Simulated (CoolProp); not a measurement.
CF3OCH3 (HFE-143m) at several states: density (kg/m³) from the reference equation and from simpler models built on Tc = 377.9 K, pc = 3645 kPa, ω = 0.289; each cubic takes its own stable root.

The numbers come from the reference Helmholtz-energy equation of state, Akasaka 2012 in CoolProp.

```csv
T (K),p (kPa),phase,reference
367,2460,gas,126.4
416.5,58.6,gas,1.700
319.7,160,gas,6.210
253.2,1270,liquid,1230
342.4,1030,gas,43.47
```

Q: How far does each simpler model (Redlich-Kwong, Soave-Redlich-Kwong, Peng-Robinson) lie from the reference over these 5 states: mean and median of the absolute difference, and the worst?

A: 
- Redlich-Kwong: mean 5.6 %, median 2.9 %, worst -19.0 % at 253.2 K and 1270 kPa
- Soave-Redlich-Kwong: mean 4.5 %, median 2.0 %, worst -15.7 % at 253.2 K and 1270 kPa
- Peng-Robinson: mean 1.3 %, median 0.7 %, worst -4.6 % at 253.2 K and 1270 kPa
